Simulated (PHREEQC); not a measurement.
Predominance of Ca at 25 °C: total Ca 3e-06 mol/kgw, in an inert sodium salt; pH is set by adding NaOH or an inert acid, and the ionic strength runs from 0.10 to 0.72 mol/kgw over the map. No CO2 enters from the air. The second axis is log10 of total P in mol/kgw; Ca is present as Ca, under 0.21 atm of O2. Only these solids could form: Portlandite, Hydroxyapatite.  Each point names the form that holds most of the Ca.

The numbers come from PHREEQC with the ion-association model, wateq4f.dat.

### Question
Which form predominates at each of these points? (1) pH 13, log total P -4.95; (2) pH 12.44, log total P -4.53; (3) pH 10.19, log total P -1.2; (4) pH 4.56, log total P -1.2; (5) pH 9.06, log total P -1.62; (6) pH 6.25, log total P -6.2.

### Answer
(1) Hydroxyapatite (solid); (2) Hydroxyapatite (solid); (3) CaPO4-; (4) Ca+2; (5) CaPO4-; (6) Ca+2.

Phases and species missing from the database can't appear, and slow reactions may keep a real system off this map. H3PO4, which wateq4f.dat lacks, is added to it with the constant of phreeqc.dat.
